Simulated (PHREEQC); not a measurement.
PHREEQC input (ion-association model, wateq4f.dat):

```
SOLUTION 1
  temp 92
  units mol/kgw
  pH 7 charge
  F 0.0089
  Ag 0.0089
  N(5) 0.07786
  K 0.076
  Zn 0.00093
END
```

Output:

```
Initial solution 1.

-----------------------------Solution composition------------------------------

	Elements           Molality       Moles

	Ag                8.900e-03   8.900e-03
	F                 8.900e-03   8.900e-03
	K                 7.600e-02   7.600e-02
	N(5)              7.786e-02   7.786e-02
	Zn                9.300e-04   9.300e-04

----------------------------Description of solution----------------------------

                                       pH  =   6.071      Charge balance
                                       pe  =   4.000
                        Activity of water  =   0.997
                 Ionic strength (mol/kgw)  =   8.725e-02
                       Mass of water (kg)  =   1.000e+00
                 Total alkalinity (eq/kg)  =   3.053e-16
                       Temperature (°C)  =  92.00
                  Electrical balance (eq)  =   7.087e-15
 Percent error, 100*(Cat-|An|)/(Cat+|An|)  =   0.00
                               Iterations  =   5
                                  Total H  = 1.110125e+02
                                  Total O  = 5.573983e+01

----------------------------Distribution of species----------------------------

                                               Log       Log       Log    mole V
   Species          Molality    Activity  Molality  Activity     Gamma  cm³/mol

   H+              1.047e-06   8.485e-07    -5.980    -6.071    -0.091      0.00
   OH-             6.345e-07   4.720e-07    -6.198    -6.326    -0.128     (0)
   H2O             5.551e+01   9.971e-01     1.744    -0.001     0.000     18.69
Ag            8.900e-03
   Ag+             8.670e-03   6.597e-03    -2.062    -2.181    -0.119     (0)
   AgNO3           1.894e-04   1.933e-04    -3.723    -3.714     0.009     (0)
   AgF             4.015e-05   4.097e-05    -4.396    -4.388     0.009     (0)
   AgOH            7.597e-09   7.752e-09    -8.119    -8.111     0.009     (0)
   Ag(OH)2-        1.197e-14   9.109e-15   -13.922   -14.041    -0.119     (0)
F             8.900e-03
   F-              8.753e-03   6.512e-03    -2.058    -2.186    -0.128     (0)
   ZnF+            7.308e-05   5.560e-05    -4.136    -4.255    -0.119     (0)
   AgF             4.015e-05   4.097e-05    -4.396    -4.388     0.009     (0)
   HF              3.111e-05   3.174e-05    -4.507    -4.498     0.009     (0)
   HF2-            1.139e-06   8.473e-07    -5.944    -6.072    -0.128     (0)
   H2F2            1.754e-10   1.790e-10    -9.756    -9.747     0.009     (0)
H(0)          5.795e-24
   H2              2.898e-24   2.956e-24   -23.538   -23.529     0.009     (0)
K             7.600e-02
   K+              7.600e-02   5.671e-02    -1.119    -1.246    -0.127     (0)
N(5)          7.786e-02
   NO3-            7.767e-02   5.712e-02    -1.110    -1.243    -0.133     (0)
   AgNO3           1.894e-04   1.933e-04    -3.723    -3.714     0.009     (0)
O(0)          4.201e-28
   O2              2.100e-28   2.143e-28   -27.678   -27.669     0.009     (0)
Zn            9.300e-04
   Zn+2            8.243e-04   3.040e-04    -3.084    -3.517    -0.433     (0)
   ZnF+            7.308e-05   5.560e-05    -4.136    -4.255    -0.119     (0)
   ZnOH+           3.264e-05   2.483e-05    -4.486    -4.605    -0.119     (0)
   Zn(OH)2         5.178e-09   5.283e-09    -8.286    -8.277     0.009     (0)
   Zn(OH)3-        2.580e-14   1.963e-14   -13.588   -13.707    -0.119     (0)
   Zn(OH)4-2       1.091e-20   3.656e-21   -19.962   -20.437    -0.475     (0)

------------------------------Saturation indices-------------------------------

  Phase               SI** log IAP   log K(365 K,   1 atm)

  Ag2O             -3.40      7.78   11.18  Ag2O
  AgF:4H2O         -5.50     -4.37    1.12  AgF:4H2O
  AgMetal           3.94     -6.18  -10.12  Ag
  H2(g)           -20.14    -23.53   -3.39  H2
  H2O(g)           -0.10     -0.00    0.09  H2O
  O2(g)           -24.55    -27.67   -3.11  O2
  Zincite(c)        0.42      8.62    8.20  ZnO
  Zn(NO3)2:6H2O   -10.19     -6.01    4.18  Zn(NO3)2:6H2O
  Zn(OH)2-a        -3.83      8.62   12.45  Zn(OH)2
  Zn(OH)2-b        -3.13      8.62   11.75  Zn(OH)2
  Zn(OH)2-c        -3.58      8.62   12.20  Zn(OH)2
  Zn(OH)2-e        -2.88      8.62   11.50  Zn(OH)2
  Zn(OH)2-g        -3.09      8.62   11.71  Zn(OH)2
  ZnF2             -4.61     -7.89   -3.28  ZnF2
  ZnMetal         -32.33    -11.52   20.81  Zn
  ZnO(a)           -2.69      8.62   11.31  ZnO

**For a gas, SI = log10(fugacity). Fugacity = pressure * phi / 1 atm.
  For ideal gases, phi = 1.
```

This is a speciation only: nothing precipitates in the calculation. Examples of supersaturated solids here: Zincite(c) (slow to form). Others may be too. At this temperature some constants are extrapolated from 25 °C, and those without enthalpy data are left unchanged. Rows of some solids may be left out of the saturation table. The pe isn't typed and stays at its default of 4, so the indices of metals, sulfur and redox gases mean little. Solids whose constants lack an enthalpy keep their 25 °C log K in the table.
